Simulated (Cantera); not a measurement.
Cantera run:

```python
import numpy as np
import cantera as ct

gas_names = [...]  # 151 gases of nasa_gas.yaml made of C, H, N, O, Si
cond_names = """
    C(gr) C6H6(L) C7H8(L) C8H18(L),n-octa H2O(s) H2O(L) Si(cr) Si(L) SiC(b) SiO2(Lqz) SiO2(hqz) SiO2(L)
    Si2N2O(s) Si3N4(a)
""".split()


# ... load() reads the species with a 1 bar reference pressure and builds the phases ...
atoms = {
    'SiC': {'Si': 1, 'C': 1},
    'N2O': {'N': 2, 'O': 1},
    'H2': {'H': 2},
    'O2': {'O': 2},
}
top_T = {'C(gr)': 4500, 'SiC(b)': 3050, 'Si2N2O(s)': 2100, 'Si3N4(a)': 2400}  # K; cautious upper limits of use, not melting points


# ... equilibrate(T, P, feed) seeds the gas with the atoms and calls Mixture.equilibrate('TP', solver="vcs", rtol=1e-11, max_steps=5000) ...
results = []
feed = {'SiC': 1, 'N2O': 0.031, 'H2': 4.2, 'O2': 0.0012}  # mol
for P in [0.1, 0.75, 5.6, 42, 320, 2400, 18000, 130000, 1000000]:
    for T in [1075, 1150, 1225, 1300, 1375, 1450, 1525, 1600, 1675, 1750, 1825, 1900, 1975, 2050]:
        mix = equilibrate(T, P, feed)
        results.append((T, P, feed, dict(zip(mix.species_names, mix.species_moles))))

for T, P, feed, n in results:
    print(f"{T:7g} {P:10.4g}  " + (" + ".join(c for c in cond_names if n.get(c, 0) > 1e-12) or "gas only"))
```

Result:

```
   1075        0.1  SiC(b) + Si2N2O(s)
   1150        0.1  SiC(b) + Si2N2O(s)
   1225        0.1  SiC(b)
   1300        0.1  SiC(b)
   1375        0.1  SiC(b)
   1450        0.1  SiC(b)
   1525        0.1  SiC(b)
   1600        0.1  SiC(b)
   1675        0.1  SiC(b)
   1750        0.1  C(gr) + SiC(b)
   1825        0.1  C(gr) + SiC(b)
   1900        0.1  C(gr)
   1975        0.1  C(gr)
   2050        0.1  C(gr)
   1075       0.75  C(gr) + SiC(b) + Si2N2O(s)
   1150       0.75  SiC(b) + Si2N2O(s)
   1225       0.75  SiC(b) + Si2N2O(s)
   1300       0.75  SiC(b)
   1375       0.75  SiC(b)
   1450       0.75  SiC(b)
   1525       0.75  SiC(b)
   1600       0.75  SiC(b)
   1675       0.75  SiC(b)
   1750       0.75  SiC(b)
   1825       0.75  C(gr) + SiC(b)
   1900       0.75  C(gr) + SiC(b)
   1975       0.75  C(gr)
   2050       0.75  C(gr)
   1075        5.6  C(gr) + SiC(b) + Si2N2O(s)
   1150        5.6  SiC(b) + Si2N2O(s)
   1225        5.6  SiC(b) + Si2N2O(s)
   1300        5.6  SiC(b) + Si2N2O(s)
   1375        5.6  SiC(b)
   1450        5.6  SiC(b)
   1525        5.6  SiC(b)
   1600        5.6  SiC(b)
   1675        5.6  SiC(b)
   1750        5.6  SiC(b)
   1825        5.6  SiC(b)
   1900        5.6  SiC(b)
   1975        5.6  C(gr) + SiC(b)
   2050        5.6  C(gr) + SiC(b)
   1075         42  C(gr) + SiC(b) + Si2N2O(s)
   1150         42  C(gr) + SiC(b) + Si2N2O(s)
   1225         42  SiC(b) + Si2N2O(s)
   1300         42  SiC(b) + Si2N2O(s)
   1375         42  SiC(b) + Si2N2O(s)
   1450         42  SiC(b)
   1525         42  SiC(b)
   1600         42  SiC(b)
   1675         42  SiC(b)
   1750         42  SiC(b)
   1825         42  SiC(b)
   1900         42  SiC(b)
   1975         42  SiC(b)
   2050         42  C(gr) + SiC(b)
   1075        320  C(gr) + SiC(b) + SiO2(hqz) + Si2N2O(s)
   1150        320  C(gr) + SiC(b) + Si2N2O(s)
   1225        320  C(gr) + SiC(b) + Si2N2O(s)
   1300        320  SiC(b) + Si2N2O(s)
   1375        320  SiC(b) + Si2N2O(s)
   1450        320  SiC(b) + Si2N2O(s)
   1525        320  SiC(b)
   1600        320  SiC(b)
   1675        320  SiC(b)
   1750        320  SiC(b)
   1825        320  SiC(b)
   1900        320  SiC(b)
   1975        320  SiC(b)
   2050        320  SiC(b)
   1075       2400  C(gr) + SiC(b) + SiO2(hqz) + Si2N2O(s)
   1150       2400  C(gr) + SiC(b) + Si2N2O(s)
   1225       2400  C(gr) + SiC(b) + Si2N2O(s)
   1300       2400  C(gr) + SiC(b) + Si2N2O(s)
   1375       2400  SiC(b) + Si2N2O(s)
   1450       2400  SiC(b) + Si2N2O(s)
   1525       2400  SiC(b) + Si2N2O(s)
   1600       2400  SiC(b) + Si2N2O(s)
   1675       2400  SiC(b)
   1750       2400  SiC(b)
   1825       2400  SiC(b)
   1900       2400  SiC(b)
   1975       2400  SiC(b)
   2050       2400  SiC(b)
   1075    1.8e+04  C(gr) + SiC(b) + SiO2(hqz) + Si2N2O(s)
   1150    1.8e+04  C(gr) + SiC(b) + SiO2(hqz) + Si2N2O(s)
   1225    1.8e+04  C(gr) + SiC(b) + SiO2(hqz) + Si2N2O(s)
   1300    1.8e+04  C(gr) + SiC(b) + Si2N2O(s)
   1375    1.8e+04  C(gr) + SiC(b) + Si2N2O(s)
   1450    1.8e+04  C(gr) + SiC(b) + Si2N2O(s)
   1525    1.8e+04  SiC(b) + Si2N2O(s)
   1600    1.8e+04  SiC(b) + Si2N2O(s)
   1675    1.8e+04  SiC(b) + Si2N2O(s)
   1750    1.8e+04  SiC(b)
   1825    1.8e+04  SiC(b)
   1900    1.8e+04  SiC(b)
   1975    1.8e+04  SiC(b)
   2050    1.8e+04  SiC(b)
   1075    1.3e+05  SiC(b) + SiO2(hqz) + Si2N2O(s)
   1150    1.3e+05  SiC(b) + SiO2(hqz) + Si2N2O(s)
   1225    1.3e+05  SiC(b) + SiO2(hqz) + Si2N2O(s)
   1300    1.3e+05  C(gr) + SiC(b) + SiO2(hqz) + Si2N2O(s)
   1375    1.3e+05  C(gr) + SiC(b) + Si2N2O(s)
   1450    1.3e+05  C(gr) + SiC(b) + Si2N2O(s)
   1525    1.3e+05  C(gr) + SiC(b) + Si2N2O(s)
   1600    1.3e+05  SiC(b) + Si2N2O(s)
   1675    1.3e+05  SiC(b) + Si2N2O(s)
   1750    1.3e+05  SiC(b) + Si2N2O(s)
   1825    1.3e+05  SiC(b) + Si2N2O(s)
   1900    1.3e+05  SiC(b)
   1975    1.3e+05  SiC(b)
   2050    1.3e+05  SiC(b)
   1075      1e+06  SiC(b) + SiO2(hqz) + Si2N2O(s)
   1150      1e+06  SiC(b) + SiO2(hqz) + Si2N2O(s)
   1225      1e+06  SiC(b) + SiO2(hqz) + Si2N2O(s)
   1300      1e+06  SiC(b) + SiO2(hqz) + Si2N2O(s)
   1375      1e+06  SiC(b) + SiO2(hqz) + Si2N2O(s)
   1450      1e+06  SiC(b) + SiO2(hqz) + Si2N2O(s)
   1525      1e+06  SiC(b) + Si2N2O(s)
   1600      1e+06  SiC(b) + Si2N2O(s)
   1675      1e+06  SiC(b) + Si2N2O(s)
   1750      1e+06  SiC(b) + Si2N2O(s)
   1825      1e+06  SiC(b) + Si2N2O(s)
   1900      1e+06  SiC(b) + Si2N2O(s)
   1975      1e+06  SiC(b) + Si2N2O(s)
   2050      1e+06  SiC(b)
```

Cantera equilibrium calculation (NASA polynomials, part measured and part estimated; ideal gas, pure solids and liquids). Mutual solubility and eutectic melting of coexisting phases are not modelled. The tables hold silica as quartz up to 1696 K and as liquid above; real silica turns to tridymite and cristobalite and melts near 1996 K.
